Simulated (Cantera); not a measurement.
Cantera run:

```python
import numpy as np
import cantera as ct

gas_names = """
    OH H NO2 NH3 H2O
""".split()
cond_names = """
    Cr2N(s) Cr(cr) Cr(L) CrN(s)
""".split()


# ... load() reads the species with a 1 bar reference pressure and builds the phases ...
species = {s.name: s for s in load("nasa_gas.yaml", gas_names) + load("nasa_condensed.yaml", cond_names)}
# Each term lists the table entries of one substance; the one whose range holds T is used.
reactions = {
    'Cr2N + 2 OH(g) = 2 Cr + 2 H(g) + NO2(g)':
        [(-1, ['Cr2N(s)']), (-2, ['OH']), (2, ['Cr(cr)', 'Cr(L)']), (2, ['H']), (1, ['NO2'])],
    'NH3(g) + 3 OH(g) + Cr2N = 2 CrN + 3 H2O(g)':
        [(-1, ['NH3']), (-3, ['OH']), (-1, ['Cr2N(s)']), (2, ['CrN(s)']), (3, ['H2O'])],
}


def pick(names, T):
    return next(species[n] for n in names if species[n].thermo.min_temp <= T <= species[n].thermo.max_temp)


results = []
for label, terms in reactions.items():
    print(label)
    print("     T/K   dH/kJ  dS/(J/K)   dG/kJ   log10 K")
    for T in [300, 1150, 1250, 1350, 1450, 1550, 1650, 1750]:
        used = [(nu, pick(names, T)) for nu, names in terms]
        dH = sum(nu * s.thermo.h(T) for nu, s in used) / 1e6
        dS = sum(nu * s.thermo.s(T) for nu, s in used) / 1e3
        dG = dH - T * dS / 1e3
        logK = -dG * 1e6 / (ct.gas_constant * T * np.log(10))
        results.append((label, T, dH, dS, dG, logK, [s.name for _, s in used]))
        print(f"{T:8g} {dH:8.1f} {dS:8.1f} {dG:8.1f} {logK:8.2f}")
```

Output:

```
Cr2N + 2 OH(g) = 2 Cr + 2 H(g) + NO2(g)
     T/K   dH/kJ  dS/(J/K)   dG/kJ   log10 K
     300    517.0     84.4    491.7   -85.61
    1150    520.9     89.3    418.2   -18.99
    1250    521.6     89.9    409.2   -17.10
    1350    522.4     90.5    400.2   -15.48
    1450    523.2     91.1    391.1   -14.09
    1550    524.2     91.8    382.0   -12.87
    1650    525.4     92.5    372.8   -11.80
    1750    526.6     93.2    363.5   -10.85
NH3(g) + 3 OH(g) + Cr2N = 2 CrN + 3 H2O(g)
     T/K   dH/kJ  dS/(J/K)   dG/kJ   log10 K
     300   -906.6   -167.9   -856.2   149.08
    1150   -910.5   -171.6   -713.1    32.39
    1250   -911.6   -172.6   -695.9    29.08
    1350   -912.8   -173.5   -678.6    26.26
    1450   -914.2   -174.4   -661.2    23.82
    1550   -915.6   -175.4   -643.7    21.69
    1650   -917.1   -176.4   -626.1    19.82
    1750   -918.8   -177.3   -608.5    18.16
```

Standard-state values (1 bar) from the NASA 1993 polynomials, evaluated with Cantera. Condensed species are held in their standard states even where they would react or evaporate.
